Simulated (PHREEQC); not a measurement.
Part of a PHREEQC output (ion-association model, wateq4f.dat) (species under 1e-09 mol/kgw left out):

```
Initial solution 1.

-----------------------------Solution composition------------------------------

	Elements           Molality       Moles

	B                 9.000e-03   9.000e-03
	C(4)              1.605e-05   1.605e-05  Equilibrium with CO2(g)
	Cl                1.100e-01   1.100e-01
	K                 1.100e-01   1.100e-01
	Na                7.200e-02   7.200e-02
	S(6)              3.600e-02   3.600e-02

----------------------------Description of solution----------------------------

                                       pH  =   5.579      Charge balance
                                       pe  =   4.000
                        Activity of water  =   0.994
                 Ionic strength (mol/kgw)  =   2.012e-01
                       Mass of water (kg)  =   1.000e+00
                 Total alkalinity (eq/kg)  =  -4.205e-16
                       Total CO2 (mol/kg)  =   1.605e-05
                       Temperature (°C)  =  25.00
                  Electrical balance (eq)  =  -1.214e-15
 Percent error, 100*(Cat-|An|)/(Cat+|An|)  =  -0.00
                               Iterations  =  16
                                  Total H  = 1.110394e+02
                                  Total O  = 5.567725e+01

----------------------------Distribution of species----------------------------

                                               Log       Log       Log    mole V
   Species          Molality    Activity  Molality  Activity     Gamma  cm³/mol

   H+              3.307e-06   2.637e-06    -5.481    -5.579    -0.098      0.00
   OH-             5.344e-09   3.775e-09    -8.272    -8.423    -0.151     (0)
   H2O             5.551e+01   9.944e-01     1.744    -0.002     0.000     18.07
B             9.000e-03
   H3BO3           8.997e-03   9.424e-03    -2.046    -2.026     0.020     (0)
   H2BO3-          3.022e-06   2.057e-06    -5.520    -5.687    -0.167     (0)
C(4)          1.605e-05
   CO2             1.294e-05   1.355e-05    -4.888    -4.868     0.020     (0)
   HCO3-           3.048e-06   2.273e-06    -5.516    -5.643    -0.127     (0)
   NaHCO3          6.280e-08   6.577e-08    -7.202    -7.182     0.020     (0)
Cl            1.100e-01
   Cl-             1.100e-01   7.825e-02    -0.959    -1.107    -0.148     (0)
K             1.100e-01
   K+              1.044e-01   7.424e-02    -0.981    -1.129    -0.148     (0)
   KSO4-           5.630e-03   4.199e-03    -2.249    -2.377    -0.127     (0)
Na            7.200e-02
   Na+             6.922e-02   5.145e-02    -1.160    -1.289    -0.129     (0)
   NaSO4-          2.783e-03   2.075e-03    -2.556    -2.683    -0.127     (0)
   NaHCO3          6.280e-08   6.577e-08    -7.202    -7.182     0.020     (0)
S(6)          3.600e-02
   SO4-2           2.758e-02   8.049e-03    -1.559    -2.094    -0.535     (0)
   KSO4-           5.630e-03   4.199e-03    -2.249    -2.377    -0.127     (0)
   NaSO4-          2.783e-03   2.075e-03    -2.556    -2.683    -0.127     (0)
   HSO4-           2.832e-06   2.063e-06    -5.548    -5.685    -0.138     (0)

------------------------------Saturation indices-------------------------------

  Phase               SI** log IAP   log K(298 K,   1 atm)

  CO2(g)           -3.40     -4.87   -1.47  CO2
  H2(g)           -19.16    -22.31   -3.15  H2
  H2O(g)           -1.51     -0.00    1.51  H2O
  Halite           -3.98     -2.40    1.58  NaCl
  Mirabilite       -3.58     -4.70   -1.11  Na2SO4:10H2O
  Nahcolite        -6.38     -6.93   -0.55  NaHCO3
  Natron          -11.68    -12.99   -1.31  Na2CO3:10H2O
  O2(g)           -44.88    -47.77   -2.89  O2
  Thenardite       -4.49     -4.67   -0.18  Na2SO4
  Thermonatrite   -13.10    -12.97    0.12  Na2CO3:H2O
  Trona           -19.11    -19.91   -0.80  NaHCO3:Na2CO3:2H2O

**For a gas, SI = log10(fugacity). Fugacity = pressure * phi / 1 atm.
  For ideal gases, phi = 1.
```

Question: What share of the Na does its main species hold, and what mean charge does dissolved Na carry?

Answer: Na+ holds 96 % of the Na; over all its species the charge per Na is 0.92.

This is a speciation only: nothing precipitates in the calculation. Rows of some solids may be left out of the saturation table. The pe isn't typed and stays at its default of 4, so the indices of metals, sulfur and redox gases mean little.
